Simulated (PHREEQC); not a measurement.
PHREEQC input (ion-association model, phreeqc.dat):

```
SOLUTION 1
  temp 25
  units mol/kgw
  pH 7 charge
  F 0.24222
  Na 0.00022
END
```

Output (species under 1e-08 mol/kgw left out):

```
Initial solution 1.

-----------------------------Solution composition------------------------------

	Elements           Molality       Moles

	F                 2.422e-01   2.422e-01
	Na                2.200e-04   2.200e-04

----------------------------Description of solution----------------------------

                                       pH  =   1.787      Charge balance
                                       pe  =   4.000
    Specific Conductance (µS/cm,  25°C)  = 6350
                        Density (g/cm³)  =   0.99903
                               Volume (L)  =   1.00583
                        Activity of water  =   0.996
                 Ionic strength (mol/kgw)  =   1.852e-02
                       Mass of water (kg)  =   1.000e+00
                 Total alkalinity (eq/kg)  =  -2.420e-01
                       Temperature (°C)  =  25.00
                  Electrical balance (eq)  =  -5.563e-14
 Percent error, 100*(Cat-|An|)/(Cat+|An|)  =  -0.00
                               Iterations  =   9
                                  Total H  = 1.112544e+02
                                  Total O  = 5.550622e+01

----------------------------Distribution of species----------------------------

                                               Log       Log       Log    mole V
   Species          Molality    Activity  Molality  Activity     Gamma  cm³/mol

   H+              1.830e-02   1.633e-02    -1.738    -1.787    -0.049      0.00
   H2O             5.551e+01   9.957e-01     1.744    -0.002     0.000     18.07
F             2.422e-01
   HF              2.153e-01   2.162e-01    -0.667    -0.665     0.002     12.50
   F-              1.014e-02   8.831e-03    -1.994    -2.054    -0.060     -1.22
   HF2-            8.379e-03   7.327e-03    -2.077    -2.135    -0.058     22.16
   NaF             9.715e-07   9.757e-07    -6.013    -6.011     0.002      7.26
Na            2.200e-04
   Na+             2.190e-04   1.920e-04    -3.659    -3.717    -0.057     -1.33
   NaF             9.715e-07   9.757e-07    -6.013    -6.011     0.002      7.26

------------------------------Saturation indices-------------------------------

  Phase               SI** log IAP   log K(298 K,   1 atm)

  H2(g)           -11.62    -14.72   -3.10  H2
  H2O(g)           -1.50     -0.00    1.50  H2O
  O2(g)           -60.04    -62.94   -2.89  O2

**For a gas, SI = log10(fugacity). Fugacity = pressure * phi / 1 atm.
  For ideal gases, phi = 1.
```

This is a speciation only: nothing precipitates in the calculation. Species that the database lacks are ignored. Rows of some solids may be left out of the saturation table. The pe isn't typed and stays at its default of 4, so the indices of metals, sulfur and redox gases mean little. The printed conductance leaves out ions that have no diffusion coefficient in the database.
